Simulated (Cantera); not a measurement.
Charge: 1 mol SiHCl₃, a varied amount of C₃H₈, 1.1 mol H₂, equilibrated at 29.0 mbar.

Cantera equilibrium calculation (NASA polynomials, part measured and part estimated; ideal gas, pure solids and liquids). Candidate condensed phases: C, C₆H₆, C₇H₈, C₈H₁₈, Si, SiC; 109 gas species. The tables' values for SiCl₃ are old estimates. Rates play no part.

Question: What condenses at these points (T in K, n(C₃H₈) in mol): (2100, 0.085); (1700, 0.05); (2000, 0.085); (1900, 0.12); (2200, 0.23)?

Answer: 
| T (K) | n(C₃H₈) in mol | condensed phases | Si condensed (%) |
|---|---|---|---|
| 2100 | 0.085 | SiC | 25.4 |
| 1700 | 0.05 | SiC | 15.0 |
| 2000 | 0.085 | SiC | 25.5 |
| 1900 | 0.12 | SiC | 36.0 |
| 2200 | 0.23 | C + SiC | 48.2 |
